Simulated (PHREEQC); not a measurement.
PHREEQC input (ion-association model, wateq4f.dat):

```
SOLUTION 1
  temp 25
  units mmol/kgw
  pH 7 charge
  S(6) 1.8
  Cu(2) 1.8
  B 1.76
  F 1.04
END
```

Output (species under 1e-10 mol/kgw left out):

```
Initial solution 1.

-----------------------------Solution composition------------------------------

	Elements           Molality       Moles

	B                 1.760e-03   1.760e-03
	Cu(2)             1.800e-03   1.800e-03
	F                 1.040e-03   1.040e-03
	S(6)              1.800e-03   1.800e-03

----------------------------Description of solution----------------------------

                                       pH  =   3.294      Charge balance
                                       pe  =   4.000
                        Activity of water  =   1.000
                 Ionic strength (mol/kgw)  =   6.701e-03
                       Mass of water (kg)  =   1.000e+00
                 Total alkalinity (eq/kg)  =  -1.040e-03
                       Temperature (°C)  =  25.00
                  Electrical balance (eq)  =   6.271e-12
 Percent error, 100*(Cat-|An|)/(Cat+|An|)  =   0.00
                               Iterations  =   7
                                  Total H  = 1.110187e+02
                                  Total O  = 5.551867e+01

----------------------------Distribution of species----------------------------

                                               Log       Log       Log    mole V
   Species          Molality    Activity  Molality  Activity     Gamma  cm³/mol

   H+              5.497e-04   5.087e-04    -3.260    -3.294    -0.034      0.00
   H2O             5.551e+01   9.999e-01     1.744    -0.000     0.000     18.07
B             1.760e-03
   H3BO3           1.741e-03   1.744e-03    -2.759    -2.759     0.001     (0)
   BF2(OH)2-       1.151e-05   1.052e-05    -4.939    -4.978    -0.039     (0)
   BF4-            3.701e-06   3.382e-06    -5.432    -5.471    -0.039     (0)
   BF3OH-          3.387e-06   3.095e-06    -5.470    -5.509    -0.039     (0)
   BF(OH)3-        4.005e-07   3.660e-07    -6.397    -6.436    -0.039     (0)
   H2BO3-          2.158e-09   1.972e-09    -8.666    -8.705    -0.039     (0)
Cu(2)         1.800e-03
   Cu+2            1.546e-03   1.111e-03    -2.811    -2.954    -0.144     (0)
   CuSO4           2.419e-04   2.423e-04    -3.616    -3.616     0.001     (0)
   CuF+            1.162e-05   1.066e-05    -4.935    -4.972    -0.038     (0)
   CuOH+           2.381e-08   2.183e-08    -7.623    -7.661    -0.038     (0)
   Cu2(OH)2+2      2.947e-10   2.085e-10    -9.531    -9.681    -0.150     (0)
F             1.040e-03
   F-              5.757e-04   5.273e-04    -3.240    -3.278    -0.038     (0)
   HF              4.017e-04   4.023e-04    -3.396    -3.395     0.001     (0)
   CuF+            1.162e-05   1.066e-05    -4.935    -4.972    -0.038     (0)
   BF2(OH)2-       1.151e-05   1.052e-05    -4.939    -4.978    -0.039     (0)
   BF4-            3.701e-06   3.382e-06    -5.432    -5.471    -0.039     (0)
   BF3OH-          3.387e-06   3.095e-06    -5.470    -5.509    -0.039     (0)
   HF2-            8.886e-07   8.139e-07    -6.051    -6.089    -0.038     (0)
   H2F2            4.211e-07   4.217e-07    -6.376    -6.375     0.001     (0)
   BF(OH)3-        4.005e-07   3.660e-07    -6.397    -6.436    -0.039     (0)
S(6)          1.800e-03
   SO4-2           1.501e-03   1.068e-03    -2.824    -2.971    -0.147     (0)
   CuSO4           2.419e-04   2.423e-04    -3.616    -3.616     0.001     (0)
   HSO4-           5.758e-05   5.285e-05    -4.240    -4.277    -0.037     (0)

------------------------------Saturation indices-------------------------------

  Phase               SI** log IAP   log K(298 K,   1 atm)

  Antlerite        -6.95      1.34    8.29  Cu3(OH)4SO4
  Brochantite     -10.37      4.97   15.34  Cu4(OH)6SO4
  Chalcanthite     -3.29     -5.93   -2.64  CuSO4:5H2O
  Cu(OH)2          -5.01      3.63    8.64  Cu(OH)2
  CuF2             -8.89     -9.51   -0.62  CuF2
  CuF2:2H2O        -4.96     -9.51   -4.55  CuF2:2H2O
  CuOCuSO4        -13.82     -2.29   11.53  CuO:CuSO4
  CuSO4            -8.94     -5.93    3.01  CuSO4
  H2(g)           -14.59    -17.74   -3.15  H2
  H2O(g)           -1.51     -0.00    1.51  H2O
  Langite         -11.82      4.97   16.79  Cu4(OH)6SO4:H2O
  O2(g)           -54.01    -56.91   -2.89  O2
  Tenorite         -3.99      3.63    7.62  CuO

**For a gas, SI = log10(fugacity). Fugacity = pressure * phi / 1 atm.
  For ideal gases, phi = 1.
```

No solid was allowed to form. Real BF4- forms and hydrolyses slowly; the run takes it at equilibrium. Rows of some solids may be left out of the saturation table. The pe isn't typed and stays at its default of 4, so the indices of metals, sulfur and redox gases mean little.
